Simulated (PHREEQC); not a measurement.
Part of a PHREEQC output (ion-association model, wateq4f.dat) (species under 1e-09 mol/kgw left out):

```
Initial solution 1.

-----------------------------Solution composition------------------------------

	Elements           Molality       Moles

	K                 8.800e-01   8.800e-01
	Na                6.300e-03   6.300e-03
	P                 4.463e-01   4.463e-01

----------------------------Description of solution----------------------------

                                       pH  =   8.332      Charge balance
                                       pe  =   4.000
                        Activity of water  =   0.979
                 Ionic strength (mol/kgw)  =   1.162e+00
                       Mass of water (kg)  =   1.000e+00
                 Total alkalinity (eq/kg)  =   4.400e-01
                       Temperature (°C)  =  25.00
                  Electrical balance (eq)  =  -1.468e-10
 Percent error, 100*(Cat-|An|)/(Cat+|An|)  =  -0.00
                               Iterations  =   9
                                  Total H  = 1.114650e+02
                                  Total O  = 5.729142e+01

----------------------------Distribution of species----------------------------

                                               Log       Log       Log    mole V
   Species          Molality    Activity  Molality  Activity     Gamma  cm³/mol

   OH-             3.706e-06   2.106e-06    -5.431    -5.677    -0.246     (0)
   H+              6.295e-09   4.653e-09    -8.201    -8.332    -0.131      0.00
   H2O             5.551e+01   9.787e-01     1.744    -0.009     0.000     18.07
K             8.800e-01
   K+              7.984e-01   4.722e-01    -0.098    -0.326    -0.228     (0)
   KHPO4-          8.162e-02   5.285e-02    -1.088    -1.277    -0.189     (0)
Na            6.300e-03
   Na+             5.599e-03   4.053e-03    -2.252    -2.392    -0.140     (0)
   NaHPO4-         7.006e-04   4.536e-04    -3.155    -3.343    -0.189     (0)
P             4.463e-01
   HPO4-2          3.570e-01   5.740e-02    -0.447    -1.241    -0.794     (0)
   KHPO4-          8.162e-02   5.285e-02    -1.088    -1.277    -0.189     (0)
   H2PO4-          6.643e-03   4.301e-03    -2.178    -2.366    -0.189     (0)
   NaHPO4-         7.006e-04   4.536e-04    -3.155    -3.343    -0.189     (0)
   PO4-3           3.398e-04   5.561e-06    -3.469    -5.255    -1.786     (0)
   H3PO4           2.255e-09   2.947e-09    -8.647    -8.531     0.116     (0)

------------------------------Saturation indices-------------------------------

  Phase               SI** log IAP   log K(298 K,   1 atm)

  H2(g)           -24.66    -27.81   -3.15  H2
  H2O(g)           -1.52     -0.01    1.51  H2O
  O2(g)           -33.88    -36.77   -2.89  O2

**For a gas, SI = log10(fugacity). Fugacity = pressure * phi / 1 atm.
  For ideal gases, phi = 1.
```

Question: What share of the K does its main species hold, and what mean charge does dissolved K carry?

Answer: K+ holds 91 % of the K; over all its species the charge per K is 0.81.

Precipitation was switched off in this run. Caution: at this ionic strength the ion-association model is outside its range; a Pitzer model would be the better tool where its parameters exist. H3PO4, which wateq4f.dat lacks, is added to it with the constant of phreeqc.dat. Rows of some solids may be left out of the saturation table. The pe isn't typed and stays at its default of 4, so the indices of metals, sulfur and redox gases mean little.
